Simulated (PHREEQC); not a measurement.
Part of a PHREEQC output (ion-association model, phreeqc.dat) (species under 1e-09 mol/kgw left out):

```
Initial solution 1.

-----------------------------Solution composition------------------------------

	Elements           Molality       Moles

	Ca                7.000e-04   7.000e-04
	Cl                1.400e-03   1.400e-03
	S(6)              7.000e-04   7.000e-04

----------------------------Description of solution----------------------------

                                       pH  =   2.900      Charge balance
                                       pe  =   4.000
    Specific Conductance (µS/cm,  25°C)  = 710
                        Density (g/cm³)  =   0.99716
                               Volume (L)  =   1.00299
                        Activity of water  =   1.000
                 Ionic strength (mol/kgw)  =   3.914e-03
                       Mass of water (kg)  =   1.000e+00
                 Total alkalinity (eq/kg)  =  -1.400e-03
                       Temperature (°C)  =  25.00
                  Electrical balance (eq)  =  -5.428e-14
 Percent error, 100*(Cat-|An|)/(Cat+|An|)  =  -0.00
                               Iterations  =   6
                                  Total H  = 1.110138e+02
                                  Total O  = 5.550902e+01

----------------------------Distribution of species----------------------------

                                               Log       Log       Log    mole V
   Species          Molality    Activity  Molality  Activity     Gamma  cm³/mol

   H+              1.340e-03   1.259e-03    -2.873    -2.900    -0.027      0.00
   H2O             5.551e+01   9.999e-01     1.744    -0.000     0.000     18.07
Ca            7.000e-04
   Ca+2            6.585e-04   5.052e-04    -3.181    -3.297    -0.115    -18.04
   CaSO4           4.114e-05   4.117e-05    -4.386    -4.385     0.000      7.50
   CaHSO4+         3.646e-07   3.407e-07    -6.438    -6.468    -0.029     (0)
Cl            1.400e-03
   Cl-             1.400e-03   1.308e-03    -2.854    -2.883    -0.030     18.10
S(6)          7.000e-04
   SO4-2           5.985e-04   4.583e-04    -3.223    -3.339    -0.116     14.63
   HSO4-           6.003e-05   5.610e-05    -4.222    -4.251    -0.029     40.31
   CaSO4           4.114e-05   4.117e-05    -4.386    -4.385     0.000      7.50
   CaHSO4+         3.646e-07   3.407e-07    -6.438    -6.468    -0.029     (0)

------------------------------Saturation indices-------------------------------

  Phase               SI** log IAP   log K(298 K,   1 atm)

  Gypsum           -2.05     -6.64   -4.58  CaSO4:2H2O
  H2(g)           -13.85    -16.95   -3.10  H2
  H2O(g)           -1.50     -0.00    1.50  H2O
  O2(g)           -55.59    -58.48   -2.89  O2

**For a gas, SI = log10(fugacity). Fugacity = pressure * phi / 1 atm.
  For ideal gases, phi = 1.
```

Question: What share of the S does its main species hold, and what mean charge does dissolved S carry?

Answer: SO4-2 holds 85 % of the S; over all its species the charge per S is -1.80.

This is a speciation only: nothing precipitates in the calculation. Complexes and solids missing from the database can't appear. Rows of some solids may be left out of the saturation table. The pe isn't typed and stays at its default of 4, so the indices of metals, sulfur and redox gases mean little.
